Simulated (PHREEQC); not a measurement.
Predominance of Ca at 25 °C: total Ca 1e-06 mol/kgw, in an inert sodium salt; pH is set by adding NaOH or an inert acid, and the ionic strength runs from 0.10 to 0.42 mol/kgw over the map. No CO2 enters from the air. The second axis is log10 of total P in mol/kgw; Ca is present as Ca, under 0.21 atm of O2. The run lets Portlandite, Hydroxyapatite precipitate or redissolve, and no other solid.  Each point names the form that holds most of the Ca.

Model: ion-association model, wateq4f.dat, run in PHREEQC.

```
log total P | pH from 1 to 9 in steps of 0.67
  -1.2 | 1111111112223
 -1.62 | 1111111111123
 -2.03 | 1111111111113
 -2.45 | 1111111111111
 -2.87 | 1111111111111
 -3.28 | 1111111111111
  -3.7 | 1111111111111
 -4.12 | 1111111111111
 -4.53 | 1111111111111
 -4.95 | 1111111111111
 -5.37 | 1111111111111
 -5.78 | 1111111111111
  -6.2 | 1111111111111
```

Key: 1 = Ca+2, 2 = CaHPO4 (aq), 3 = CaPO4-.

Phases and species missing from the database can't appear, and slow reactions may keep a real system off this map. H3PO4, which wateq4f.dat lacks, is added to it with the constant of phreeqc.dat.
